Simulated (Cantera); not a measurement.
A closed system holds: 1 mol C₂H₂, 1.8 mol O₂, 14 mol N₂, 5.4 mol H₂, equilibrated at 750 Torr.

Method: chemical equilibrium by Gibbs-energy minimisation in Cantera with the NASA 1993 tables (ideal gas, pure condensed phases). Candidate condensed phases: C, C₆H₆, C₇H₈, C₈H₁₈, H₂O; 136 gas species. Equilibrium is a limit: real reactors are often held back by kinetics, nucleation or transport.

Q: At 1273 K, list the 5 most abundant gas species with their mole fractions, and the condensed phases.

A: N₂ 0.625, H₂ 0.226, CO 0.0771, H₂O 0.0592, CO₂ 0.0122. Condensed: gas only.
